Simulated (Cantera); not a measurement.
Source: NASA polynomial tables (part measured, part estimated), evaluated in Cantera. Values are per mole of reaction as written; species without (g) are pure solids or liquids, kept so even where they would boil at 1 bar. TiO: taken at fixed stoichiometry.

Q: Between 1075 and 2875 K, where is each reaction favourable under standard conditions?
- 3 N2O(g) + Ti4O7 ⇌ 6 NO(g) + 4 TiO
- 2 TiO(g) + N2O(g) ⇌ 2 N(g) + Ti2O3

A: 
- 3 N2O(g) + Ti4O7 ⇌ 6 NO(g) + 4 TiO: ΔG° is 959 kJ at 1075 K and 43 kJ at 2875 K; it stays positive (K < 1). ΔH° is 1426 kJ and ΔS° 481 J/K at 2875 K.
- 2 TiO(g) + N2O(g) ⇌ 2 N(g) + Ti2O3: ΔG° is -472 kJ at 1075 K and -150 kJ at 2875 K; it stays negative (K > 1). ΔH° is -515 kJ and ΔS° -127 J/K at 2875 K.
